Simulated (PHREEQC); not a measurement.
# Hard or scaling water (model solution)

Make-up at 4.5 °C: 0.03 mol SrCl2, 0.049 mol Na2SO4 and 7.2e-05 mol MgSO4 per kg of water. Closed to the air; pH follows from the charge balance.

Equilibrium calculation in PHREEQC: ion-association model, phreeqc.dat.

Each row changes one thing in this solution. Precipitation was switched off in this run.

```tsv
case	ionic strength (mol/kgw)	Na+ (mol/kgw)	SO4-2 (mol/kgw)	Sr+2 (mol/kgw)	SrSO4 (mol/kgw)	NaSO4- (mol/kgw)	SI of Celestite (SrSO4)	SI of Halite (NaCl)
as made	0.187	0.0936	0.0344	0.0197	0.0103	0.00436	+2.41	-4.06
diluted 2-fold with water	0.0976	0.0475	0.0186	0.0105	0.00450	0.00148	+2.04	-4.61
SrCl2 from 0.03 to 0.003 mol/kgw	0.139	0.0922	0.0420	0.00169	0.00131	?	?	-5.05
MgSO4 from 7.2e-05 to 0.00036 mol/kgw	0.188	0.0936	0.0346	0.0197	0.0103	0.00437	+2.41	-4.06
diluted 100-fold with water	?	0.000978	0.000475	0.000286	1.37e-5	1.65e-6	-0.49	?
MgSO4 from 7.2e-05 to 7.92e-05 mol/kgw	0.187	0.0936	0.0344	0.0197	0.0103	0.00436	+2.41	-4.06
diluted 5-fold with water	0.0412	0.0193	0.00807	0.00460	0.00140	0.000336	+1.53	-5.34
SrCl2 from 0.03 to 0.3 mol/kgw	?	0.0964	0.0201	0.273	0.0274	0.00156	+2.91	-3.13
```

### Question
Fill in the missing entries.

### Answer

- SrCl2 from 0.03 to 0.003 mol/kgw, NaSO4- (mol/kgw): 0.00578
- SrCl2 from 0.03 to 0.003 mol/kgw, SI of Celestite (SrSO4): +1.51
- diluted 100-fold with water, ionic strength (mol/kgw): 0.00231
- diluted 100-fold with water, SI of Halite (NaCl): -7.83
- SrCl2 from 0.03 to 0.3 mol/kgw, ionic strength (mol/kgw): 0.935

The ionic strength passes 0.7 mol/kgw, the rough limit of the ion-association models, in SrCl2 from 0.03 to 0.3 mol/kgw. Some of these states are supersaturated (in Celestite, for instance). Away from 25 °C the constants follow the database's enthalpies or fits; those with neither stay at their 25 °C values.
